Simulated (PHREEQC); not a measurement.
# Brackish or sea water: an equilibrium model

A made-up water analysis in mmol/kgw, 25 °C, pH 8.15: Na 290; K 2.48; Ca 24.1; Mg 16.7; Cl 365; S(6) 11.1; Alkalinity (meq/kgw) 0.0173; Li 0.509.

Valence states are taken as typed.

The numbers come from PHREEQC with the Pitzer model, pitzer.dat.

Problem. Give the saturation index SI = log(IAP/K) of Glauberite (Na2Ca(SO4)2), Brucite (Mg(OH)2), Magnesite (MgCO3), Halite (NaCl), before anything precipitates. Which could form?

Solution. Glauberite -3.99; Brucite -3.16; Magnesite -1.75; Halite -2.88. All of them are undersaturated. (pH 8.15.)

A positive SI says that a solid can form, not how fast.
